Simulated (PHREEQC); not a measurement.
Part of a PHREEQC output (ion-association model, wateq4f.dat) (species under 1e-09 mol/kgw left out):

```
Initial solution 1.

-----------------------------Solution composition------------------------------

	Elements           Molality       Moles

	B                 1.100e-02   1.100e-02
	Cl                2.700e-03   2.700e-03
	Cs                8.400e-03   8.400e-03
	Tma               2.700e-03   2.700e-03

----------------------------Description of solution----------------------------

                                       pH  =   9.731      Charge balance
                                       pe  =   4.000
                        Activity of water  =   1.000
                 Ionic strength (mol/kgw)  =   1.110e-02
                       Mass of water (kg)  =   1.000e+00
                 Total alkalinity (eq/kg)  =   8.400e-03
                       Temperature (°C)  =  20.00
                  Electrical balance (eq)  =  -2.599e-13
 Percent error, 100*(Cat-|An|)/(Cat+|An|)  =  -0.00
                               Iterations  =   6
                                  Total H  = 1.110371e+02
                                  Total O  = 5.553926e+01

----------------------------Distribution of species----------------------------

                                               Log       Log       Log    mole V
   Species          Molality    Activity  Molality  Activity     Gamma  cm³/mol

   OH-             4.072e-05   3.649e-05    -4.390    -4.438    -0.048     (0)
   H2O             5.551e+01   9.996e-01     1.744    -0.000     0.000     18.05
B             1.100e-02
   H2BO3-          8.359e-03   7.467e-03    -2.078    -2.127    -0.049     (0)
   H3BO3           2.641e-03   2.647e-03    -2.578    -2.577     0.001     (0)
Cl            2.700e-03
   Cl-             2.700e-03   2.421e-03    -2.569    -2.616    -0.047     (0)
Cs            8.400e-03
   Cs+             8.400e-03   7.547e-03    -2.076    -2.122    -0.047     (0)
Tma           2.700e-03
   Tma+            2.700e-03   2.424e-03    -2.569    -2.615    -0.047     (0)

------------------------------Saturation indices-------------------------------

  Phase               SI** log IAP   log K(293 K,   1 atm)

  H2(g)           -27.46    -30.59   -3.13  H2
  H2O(g)           -1.64     -0.00    1.64  H2O
  O2(g)           -29.99    -32.84   -2.85  O2

**For a gas, SI = log10(fugacity). Fugacity = pressure * phi / 1 atm.
  For ideal gases, phi = 1.
```

### Question
What share of the B does its main species hold, and what mean charge does dissolved B carry?

### Answer
H2BO3- holds 76 % of the B; over all its species the charge per B is -0.76.

This is a speciation only: nothing precipitates in the calculation. Complexes and solids missing from the database can't appear. (CH3)4N+ isn't in the database: it is added as a free cation with an ion size of 4 Å. Rows of some solids may be left out of the saturation table. The pe isn't typed and stays at its default of 4, so the indices of metals, sulfur and redox gases mean little.
